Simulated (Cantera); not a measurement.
Feed: 1 mol CCl₄, 0.056 mol CH₄, 3.2 mol H₂, held at 0.100 bar.

Method: chemical equilibrium by Gibbs-energy minimisation in Cantera with the NASA 1993 tables (ideal gas, pure condensed phases). Candidate condensed phases: C, C₆H₆, C₇H₈, C₈H₁₈; 91 gas species. Rates play no part. All values below are at 702 °C.

Base state: HCl 0.754, H₂ 0.246, CH₄ 0.000758 (mole fractions); condensed: C(graphite).

**Question.** What changes in the equilibrium state with this change: CCl₄ replaced by CHF₃?

**Answer.** 
```json
[
 {"species": "HF", "before": "0", "after": "0.566"},
 {"species": "H₂", "before": "0.246", "after": "0.432"},
 {"species": "CH₄", "before": "0.000758", "after": "0.00234"},
 {"species": "HCl", "before": "0.754", "after": "0"},
 {"species": "C(graphite), mol", "before": "1.05", "after": "1.04"}
]
```

**Question.** What changes in the equilibrium state with this change: CCl₄ replaced by CH₃F?

**Answer.** 
| species | before | after |
|---|---|---|
| H₂ | 0.246 | 0.802 |
| HF | 0 | 0.190 |
| CH₄ | 0.000758 | 0.00808 |
| HCl | 0.754 | 0 |
| C(graphite), mol | 1.05 | 1.01 |
